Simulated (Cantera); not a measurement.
Charge: 1 mol CH₃SiCl₃, a varied amount of H₂, equilibrated at 0.140 bar.

These are equilibrium values from Cantera (NASA tables, ideal gas, pure condensed phases), not measurements of a reactor. Candidate condensed phases: C, C₆H₆, C₇H₈, C₈H₁₈, Si, SiC; 109 gas species. The feed counts by its element totals alone. The tables' values for SiCl₃ are old estimates. The numbers say what is thermodynamically allowed, not how fast it happens.

Stable condensed phases, one row left out:

```
T in K \ n(H₂) in mol
          1.3  2.6  5.5   11   24   50  100  220  460  950 2000
   2173     A    A    A    A    B    B    B    B    B    B    C
   2023     A    A    A    A    A    B    B    B    B    B    B
   1873     A    A    A    A    A    B    B    B    B    B    B
   1723     A    A    A    A    A    B    B    B    B    B    B
   1423     A    A    A    A    B    B    B    B    B    B    B
   1273     A    A    A    A    B    B    B    B    B    B    B
   1123     A    A    A    A    B    B    B    B    B    B    B
    973     A    A    A    A    B    B    B    B    B    B    B
```

A: C + SiC; B: SiC; C: gas only.

Problem. Give the row for 1573 K.

Solution. 1.3: C + SiC; 2.6: C + SiC; 5.5: C + SiC; 11: C + SiC; 24: C + SiC; 50: SiC; 100: SiC; 220: SiC; 460: SiC; 950: SiC; 2000: SiC.
